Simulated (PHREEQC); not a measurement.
PHREEQC input (ion-association model, wateq4f.dat):

```
SOLUTION 1
  temp 25
  units mol/kgw
  pH 7 charge
  Cl 0.16
  S(6) 0.0044
  Cu(2) 0.0022
  Mn(2) 0.0022
END
```

Output (species under 1e-10 mol/kgw left out):

```
Initial solution 1.

-----------------------------Solution composition------------------------------

	Elements           Molality       Moles

	Cl                1.600e-01   1.600e-01
	Cu(2)             2.200e-03   2.200e-03
	Mn(2)             2.200e-03   2.200e-03
	S(6)              4.400e-03   4.400e-03

----------------------------Description of solution----------------------------

                                       pH  =   0.900      Charge balance
                                       pe  =   4.000
                        Activity of water  =   0.994
                 Ionic strength (mol/kgw)  =   1.687e-01
                       Mass of water (kg)  =   1.000e+00
                 Total alkalinity (eq/kg)  =  -1.600e-01
                       Temperature (°C)  =  25.00
                  Electrical balance (eq)  =  -1.482e-11
 Percent error, 100*(Cat-|An|)/(Cat+|An|)  =  -0.00
                               Iterations  =   8
                                  Total H  = 1.111724e+02
                                  Total O  = 5.552382e+01

----------------------------Distribution of species----------------------------

                                               Log       Log       Log    mole V
   Species          Molality    Activity  Molality  Activity     Gamma  cm³/mol

   H+              1.564e-01   1.258e-01    -0.806    -0.900    -0.095      0.00
   H2O             5.551e+01   9.945e-01     1.744    -0.002     0.000     18.07
Cl            1.600e-01
   Cl-             1.593e-01   1.155e-01    -0.798    -0.938    -0.140     (0)
   MnCl+           3.841e-04   2.880e-04    -3.416    -3.541    -0.125     (0)
   CuCl+           2.757e-04   2.016e-04    -3.559    -3.696    -0.136     (0)
   MnCl2           1.396e-05   1.451e-05    -4.855    -4.838     0.017     (0)
   CuCl2           1.202e-05   1.250e-05    -4.920    -4.903     0.017     (0)
   MnCl3-          6.155e-07   4.615e-07    -6.211    -6.336    -0.125     (0)
   CuCl3-          7.004e-09   5.120e-09    -8.155    -8.291    -0.136     (0)
Cu(2)         2.200e-03
   Cu+2            1.884e-03   6.487e-04    -2.725    -3.188    -0.463     (0)
   CuCl+           2.757e-04   2.016e-04    -3.559    -3.696    -0.136     (0)
   CuSO4           2.809e-05   2.921e-05    -4.551    -4.535     0.017     (0)
   CuCl2           1.202e-05   1.250e-05    -4.920    -4.903     0.017     (0)
   CuCl3-          7.004e-09   5.120e-09    -8.155    -8.291    -0.136     (0)
Mn(2)         2.200e-03
   Mn+2            1.778e-03   6.122e-04    -2.750    -3.213    -0.463     (0)
   MnCl+           3.841e-04   2.880e-04    -3.416    -3.541    -0.125     (0)
   MnSO4           2.309e-05   2.401e-05    -4.637    -4.620     0.017     (0)
   MnCl2           1.396e-05   1.451e-05    -4.855    -4.838     0.017     (0)
   MnCl3-          6.155e-07   4.615e-07    -6.211    -6.336    -0.125     (0)
S(6)          4.400e-03
   HSO4-           3.640e-03   2.696e-03    -2.439    -2.569    -0.130     (0)
   SO4-2           7.089e-04   2.205e-04    -3.149    -3.657    -0.507     (0)
   CuSO4           2.809e-05   2.921e-05    -4.551    -4.535     0.017     (0)
   MnSO4           2.309e-05   2.401e-05    -4.637    -4.620     0.017     (0)

------------------------------Saturation indices-------------------------------

  Phase               SI** log IAP   log K(298 K,   1 atm)

  Antlerite       -17.92     -9.63    8.29  Cu3(OH)4SO4
  Atacamite       -11.96     -4.62    7.34  Cu2(OH)3Cl
  Birnessite      -35.22      8.38   43.60  MnO2
  Brochantite     -26.36    -11.02   15.34  Cu4(OH)6SO4
  Chalcanthite     -4.22     -6.86   -2.64  CuSO4:5H2O
  Cu(OH)2         -10.03     -1.39    8.64  Cu(OH)2
  CuOCuSO4        -19.76     -8.23   11.53  CuO:CuSO4
  CuSO4            -9.85     -6.84    3.01  CuSO4
  H2(g)            -9.80    -12.95   -3.15  H2
  H2O(g)           -1.51     -0.00    1.51  H2O
  Hausmannite     -55.48      5.55   61.03  Mn3O4
  Langite         -27.81    -11.02   16.79  Cu4(OH)6SO4:H2O
  Manganite       -21.86      3.48   25.34  MnOOH
  Melanothallite   -8.79     -5.06    3.73  CuCl2
  MnCl2:4H2O       -7.81     -5.10    2.71  MnCl2:4H2O
  MnSO4            -9.54     -6.87    2.67  MnSO4
  Nsutite         -34.18      8.38   42.56  MnO2
  O2(g)           -63.59    -66.48   -2.89  O2
  Pyrochroite     -16.62     -1.42   15.20  Mn(OH)2
  Pyrolusite      -33.00      8.38   41.38  MnO2
  Tenorite         -9.01     -1.39    7.62  CuO

**For a gas, SI = log10(fugacity). Fugacity = pressure * phi / 1 atm.
  For ideal gases, phi = 1.
```

No solid was allowed to form. Rows of some solids may be left out of the saturation table. The pe isn't typed and stays at its default of 4, so the indices of metals, sulfur and redox gases mean little.
